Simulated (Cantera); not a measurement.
Predominance diagram of Ca at 827 °C against the partial pressures of O2 and Cl2 (log10, bar). Standard-state values (1 bar) from the NASA 1993 polynomials, evaluated with Cantera. Candidates: Ca(s), CaCl2(l), CaO(s). Only these pure phases compete in this equilibrium. Not in the tables: oxide halides.

**Question.** Which phase is stable at these pairs, and which metal-bearing vapour leads over it? (-34.2, -4.5); (-37, -6.8); (-8.5, 0); (-31.3, -13.5); (0, -15.8); (-14.2, -2.2); (-2.8, -9)

**Answer.** 
| log p(O2) | log p(Cl2) | phase | chief vapour | log p (bar) |
|---|---|---|---|---|
| -34.2 | -4.5 | CaCl2(l) | CaCl2 | -6.3 |
| -37 | -6.8 | CaCl2(l) | CaCl2 | -6.3 |
| -8.5 | 0 | CaCl2(l) | CaCl2 | -6.3 |
| -31.3 | -13.5 | CaCl2(l) | CaCl2 | -6.3 |
| 0 | -15.8 | CaO(s) | CaCl2 | -16.9 |
| -14.2 | -2.2 | CaCl2(l) | CaCl2 | -6.3 |
| -2.8 | -9 | CaO(s) | CaCl2 | -8.7 |
